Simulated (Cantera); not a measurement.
A closed system holds: 1 mol Ti(OiPr)₄, 0.28 mol NH₃, 11 mol N₂, held at 6.38 Torr.

Method: chemical equilibrium by Gibbs-energy minimisation in Cantera with the NASA 1993 tables (ideal gas, pure condensed phases). Candidate condensed phases: C, C₆H₆, C₇H₈, C₈H₁₈, H₂O, Ti, TiC, TiN, TiO, TiO₂, Ti₂O₃, Ti₃O₅, Ti₄O₇; 139 gas species. The feed counts by its element totals alone. TiC: taken at fixed stoichiometry. Kinetics and transport are ignored. All values below are at 1625 K.

Base state: H₂ 0.487, N₂ 0.376, CO 0.135, HCN 0.00102, H 0.000534, HNC 2.50e-5, C₂H₂ (acetylene) 1.73e-5 (mole fractions); condensed: C(graphite) + TiC(s).

**Question.** What changes in the equilibrium state with this change: pressure from 6.38 Torr to 1.13 Torr?

**Answer.** 
```json
[
 {"species": "H₂", "before": "0.487", "after": "0.486"},
 {"species": "N₂", "before": "0.376", "after": "0.376"},
 {"species": "CO", "before": "0.135", "after": "0.135"},
 {"species": "H", "before": "0.000534", "after": "0.00127"},
 {"species": "C₂H₂ (acetylene)", "before": "1.73e-5", "after": "1.73e-5"},
 {"species": "HCN", "before": "0.00102", "after": "0.00102"},
 {"species": "HNC", "before": "2.50e-5", "after": "2.50e-5"},
 {"species": "C(graphite), mol", "before": "6.97", "after": "6.97"},
 {"species": "TiC(s), mol", "before": "1.00", "after": "1.00"}
]
```
